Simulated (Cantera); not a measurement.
**Dilute partial oxidation**

An isothermal, constant-pressure homogeneous reactor starts with 0.988 % C2H4, 0.207 % O2, 98.8 % N2, equivalence ratio 14, at 1175 K and 3750 Torr.

Detailed kinetics in Cantera: GRI-Mech 3.0 (53 species, 325 reactions). GRI-Mech 3.0 was tuned for natural gas; its chemistry of ethylene as a main component is partial and can be far from experiment. GRI-Mech 3.0 stops at C3 and has no aromatics, soot or wall deposition, so with more carbon than oxygen in the feed, carbon stays in small species such as C2H2 where larger ones or solid carbon would form.

```csv
t (s),x C2H4,x O2,x CH4,x CH2CO,x CH3,x HCN
8.00e-5,0.00988,0.00207,<1e-12,1.47e-11,7.38e-12,<1e-12
0.000204,0.00988,0.00207,1.72e-11,2.52e-10,1.19e-10,<1e-12
0.000521,0.00988,0.00207,6.88e-9,8.74e-8,4.05e-8,<1e-12
0.00133,0.00894,0.00147,0.000115,0.000262,1.81e-5,9.85e-10
0.00340,0.00772,0.000621,0.000329,0.000422,9.28e-6,3.07e-9
0.00868,0.00702,0.000211,0.000511,0.000381,3.89e-6,4.20e-9
0.0222,0.00657,6.46e-5,0.000665,0.000290,1.52e-6,4.59e-9
0.0566,0.00616,1.69e-5,0.000801,0.000192,6.51e-7,4.75e-9
0.144,0.00565,2.85e-6,0.000923,9.55e-5,3.15e-7,4.83e-9
0.369,0.00496,1.96e-7,0.00101,2.69e-5,1.61e-7,4.87e-9
0.941,0.00409,2.33e-9,0.00107,2.47e-6,1.03e-7,4.87e-9
2.40,0.00317,<1e-12,0.00112,5.07e-8,9.09e-8,4.87e-9
6.14,0.00270,<1e-12,0.00123,4.44e-8,8.86e-8,4.87e-9
15.7,0.00257,<1e-12,0.00144,4.49e-8,9.25e-8,4.87e-9
40.0,0.00239,<1e-12,0.00184,4.51e-8,9.67e-8,4.87e-9
```
x: mole fraction; the columns are a selection and need not sum to one.

Equilibrium at this temperature and pressure: C2H4 0.000359, O2 <1e-12, CH4 0.00406, CH2CO 2.10e-9, CH3 5.75e-8, HCN 0.00923 (gas phase only).
